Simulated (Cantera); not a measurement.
# Thermal oxidation and active oxidation of silicon: Si + H2O + H2

Charge: 1 mol Si, a varied amount of H2O, 670 mol H2, equilibrated at 780 Pa.

Method: chemical equilibrium by Gibbs-energy minimisation in Cantera with the NASA 1993 tables (ideal gas, pure condensed phases). Candidate condensed phases: H2O, Si, SiO2; 18 gas species. The tables hold silica as quartz up to 1696 K and as liquid above; real silica turns to tridymite and cristobalite and melts near 1996 K. Rates play no part.

Map the stable condensed phases over T = 1425, 1475, 1525, 1575, 1625, 1675, 1725, 1775, 1825, 1875, 1925 K and n(H2O) in mol = 0.34, 0.41, 0.5, 0.6, 0.73, 0.88, 1.1, 1.3, 1.5, 1.9, 2.3, 2.7.


```
T in K \ n(H2O) in mol
         0.34 0.41  0.5  0.6 0.73 0.88  1.1  1.3  1.5  1.9  2.3  2.7
   1925     A    A    A    A    A    A    A    A    A    A    A    A
   1875     A    A    A    A    A    A    A    A    A    A    A    A
   1825     B    B    B    A    A    A    A    A    A    A    A    A
   1775     B    B    B    B    B    A    A    A    A    A    A    A
   1725     B    B    B    B    B    B    A    A    A    A    A    A
   1675     B    B    B    B    B    B    A    A    A    A    A    A
   1625     B    B    B    B    B    B    A    A    A    A    A    A
   1575     B    B    B    B    B    B    A    A    A    C    C    C
   1525     B    B    B    B    B    B    A    C    C    C    C    C
   1475     B    B    B    B    B    B    C    C    C    C    C    C
   1425     B    B    B    B    B    B    C    C    C    C    C    C
```
A: gas only; B: Si; C: SiO2.
